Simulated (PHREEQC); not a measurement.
Part of a PHREEQC output (Pitzer model, pitzer.dat) (species under 1e-09 mol/kgw left out):

```
Initial solution 1.

-----------------------------Solution composition------------------------------

	Elements           Molality       Moles

	C(4)              7.000e-05   7.000e-05
	Cl                3.800e-03   3.800e-03
	Na                1.400e-04   1.400e-04
	Si                1.200e-05   1.200e-05
	Sr                1.900e-03   1.900e-03

----------------------------Description of solution----------------------------

                                       pH  =   9.797      Charge balance
                                       pe  =   4.000
    Specific Conductance (µS/cm,  20°C)  = 441
                        Density (g/cm³)  =   0.99848
                               Volume (L)  =   1.00184
                        Activity of water  =   1.000
                 Ionic strength (mol/kgw)  =   5.858e-03
                       Mass of water (kg)  =   1.000e+00
                 Total alkalinity (eq/kg)  =   1.400e-04
                       Total CO2 (mol/kg)  =   7.000e-05
                       Temperature (°C)  =  20.00
                  Electrical balance (eq)  =   1.115e-12
 Percent error, 100*(Cat-|An|)/(Cat+|An|)  =   0.00
                               Iterations  =  12
                         Gamma iterations  =   3
                      Osmotic coefficient  =   0.95069
                         Density of water  =   0.99820
                                  Total H  = 1.110126e+02
                                  Total O  = 5.550652e+01

----------------------------Distribution of species----------------------------

                                                    MacInnes  MacInnes
                                MacInnes       Log       Log       Log    mole V
   Species          Molality    Activity  Molality  Activity     Gamma  cm³/mol

   OH-             4.689e-05   4.292e-05    -4.329    -4.367    -0.038     -4.28
   H2O             5.551e+01   9.999e-01     1.744    -0.000     0.000     18.05
C(4)          7.000e-05
   HCO3-           5.234e-05   4.802e-05    -4.281    -4.319    -0.037     24.38
   CO3-2           1.764e-05   1.238e-05    -4.754    -4.907    -0.154     -4.17
   CO2             1.802e-08   1.802e-08    -7.744    -7.744    -0.000     34.19
Cl            3.800e-03
   Cl-             3.800e-03   3.503e-03    -2.420    -2.456    -0.035     17.95
Na            1.400e-04
   Na+             1.400e-04   1.290e-04    -3.854    -3.889    -0.035     -1.70
Si            1.200e-05
   H4SiO4          6.508e-06   6.508e-06    -5.187    -5.187     0.000     52.53
   H3SiO4-         5.490e-06   5.027e-06    -5.260    -5.299    -0.038     27.87
   H2SiO4-2        2.184e-09   1.533e-09    -8.661    -8.815    -0.154     (0)
Sr            1.900e-03
   Sr+2            1.900e-03   1.386e-03    -2.721    -2.858    -0.137    -17.54

------------------------------Saturation indices-------------------------------

  Phase               SI** log IAP   log K(293 K,   1 atm)

  Chalcedony       -1.58     -5.19   -3.61  SiO2
  CO2(g)           -6.34     -7.74   -1.41  CO2
  H2O(g)           -1.63     -0.00    1.63  H2O
  Halite           -7.91     -6.34    1.57  NaCl
  Nahcolite        -7.85    -18.59  -10.74  NaHCO3
  Natron          -11.86    -12.69   -0.82  Na2CO3:10H2O
  Quartz           -1.13     -5.19   -4.05  SiO2
  SiO2(a)          -2.48     -5.19   -2.71  SiO2
  Trona           -19.90    -31.28  -11.38  Na3H(CO3)2:2H2O

**For a gas, SI = log10(fugacity). Fugacity = pressure * phi / 1 atm.
  For ideal gases, phi = 1.
```

Problem. What share of the Si does its main species hold, and what mean charge does dissolved Si carry?

Solution. H4SiO4 holds 54 % of the Si; over all its species the charge per Si is -0.46.

No solid was allowed to form. Rows of some solids may be left out of the saturation table. The pe isn't typed and stays at its default of 4, so the indices of metals, sulfur and redox gases mean little.
